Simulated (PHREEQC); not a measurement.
PHREEQC input (Pitzer model, pitzer.dat):

```
SOLUTION 1
  temp 25
  units mmol/kgw
  pH 7 charge
  Cl 2.6
  Ba 1.3
  S(6) 0.17
  Na 0.34
  Si 1.7
END
```

Output (species under 1e-12 mol/kgw left out):

```
Initial solution 1.

-----------------------------Solution composition------------------------------

	Elements           Molality       Moles

	Ba                1.300e-03   1.300e-03
	Cl                2.600e-03   2.600e-03
	Na                3.400e-04   3.400e-04
	S(6)              1.700e-04   1.700e-04
	Si                1.700e-03   1.700e-03

----------------------------Description of solution----------------------------

                                       pH  =   6.294      Charge balance
                                       pe  =   4.000
    Specific Conductance (µS/cm,  25°C)  = 379
                        Density (g/cm³)  =   0.99738
                               Volume (L)  =   1.00309
                        Activity of water  =   1.000
                 Ionic strength (mol/kgw)  =   4.411e-03
                       Mass of water (kg)  =   1.000e+00
                 Total alkalinity (eq/kg)  =   3.406e-20
                       Temperature (°C)  =  25.00
                  Electrical balance (eq)  =   2.013e-15
 Percent error, 100*(Cat-|An|)/(Cat+|An|)  =   0.00
                               Iterations  =   7
                         Gamma iterations  =   2
                      Osmotic coefficient  =   0.96635
                         Density of water  =   0.99704
                                  Total H  = 1.110192e+02
                                  Total O  = 5.551370e+01

----------------------------Distribution of species----------------------------

                                                    MacInnes  MacInnes
                                MacInnes       Log       Log       Log    mole V
   Species          Molality    Activity  Molality  Activity     Gamma  cm³/mol

   H+              5.470e-07   5.077e-07    -6.262    -6.294    -0.032      0.00
   OH-             2.142e-08   1.993e-08    -7.669    -7.700    -0.031     -4.07
   H2O             5.551e+01   9.999e-01     1.744    -0.000     0.000     18.07
Ba            1.300e-03
   Ba+2            1.300e-03   9.731e-04    -2.886    -3.012    -0.126    -12.63
Cl            2.600e-03
   Cl-             2.600e-03   2.419e-03    -2.585    -2.616    -0.031     18.11
Na            3.400e-04
   Na+             3.400e-04   3.156e-04    -3.469    -3.501    -0.032     -1.43
S(6)          1.700e-04
   SO4-2           1.700e-04   1.254e-04    -3.770    -3.902    -0.132     14.54
   HSO4-           6.538e-09   6.066e-09    -8.185    -8.217    -0.033     40.31
Si            1.700e-03
   H4SiO4          1.699e-03   1.699e-03    -2.770    -2.770     0.000     52.08
   H3SiO4-         5.321e-07   4.936e-07    -6.274    -6.307    -0.033     28.01

------------------------------Saturation indices-------------------------------

  Phase               SI** log IAP   log K(298 K,   1 atm)

  Barite            2.93     -6.91   -9.84  BaSO4
  Chalcedony        0.78     -2.77   -3.55  SiO2
  H2O(g)           -1.50     -0.00    1.50  H2O
  Halite           -7.70     -6.12    1.58  NaCl
  Mirabilite       -9.66    -10.90   -1.24  Na2SO4:10H2O
  Quartz            1.21     -2.77   -3.98  SiO2
  SiO2(a)          -0.11     -2.77   -2.66  SiO2
  Thenardite      -10.60    -10.90   -0.30  Na2SO4

**For a gas, SI = log10(fugacity). Fugacity = pressure * phi / 1 atm.
  For ideal gases, phi = 1.
```

This is a speciation only: nothing precipitates in the calculation. Saturation is exceeded, for instance for Barite; the values hold only as long as no solid forms. Rows of some solids may be left out of the saturation table. The pe isn't typed and stays at its default of 4, so the indices of metals, sulfur and redox gases mean little.
